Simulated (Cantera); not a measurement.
A perfectly stirred reactor is fed with 1.17 % C2H4, 1.65 % O2, 97.2 % N2, equivalence ratio 2.1, at 0.900 bar; it is held at 1325 K, and followed from long to short residence time.

Model: GRI-Mech 3.0 (53 species, 325 reactions), integrated in Cantera. GRI-Mech 3.0 was tuned for natural gas; its chemistry of ethylene as a main component is partial and can be far from experiment.

One state of this run: x C2H4 = 0.00370; x O2 = 0.00685; x CH2 = 2.04e-6; x CO = 0.0102; x H = 0.000109; x H2O = 0.00615. x: mole fraction; the columns are a selection and need not sum to one.

### Question
Which value of τ (s) does it belong to?
A. 0.0063
B. 0.33
C. 0.0013
D. 0.031

### Answer
C, 0.0013
